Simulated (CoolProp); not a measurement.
A simple Rankine cycle with isopentane: condensing at 302.15 K, boiler at 1.82 MPa, turbine inlet 436.7 K, turbine efficiency 0.65, pump efficiency 0.7, no recuperator. Each further row changes one setting.

Values from CoolProp's reference Helmholtz-energy equation of state, Lemmon 2006. It is a short technical equation, of lower accuracy than the large ones.

```csv
case,thermal efficiency (%),net work (kJ/kg),heat in (kJ/kg),turbine exit temperature (K),volume ratio over the turbine
as stated,12.7,71.4,561,380.5,20.5
turbine inlet 456.7 K,12.6,77.3,615,403.5,19.4
condensing temperature 294.15 K,13.6,78.8,579,376.5,27.0
boiler pressure 1.27 MPa,11.5,66.9,581,392.2,12.9
turbine efficiency 0.55,10.6,59.8,561,386.1,20.8
```
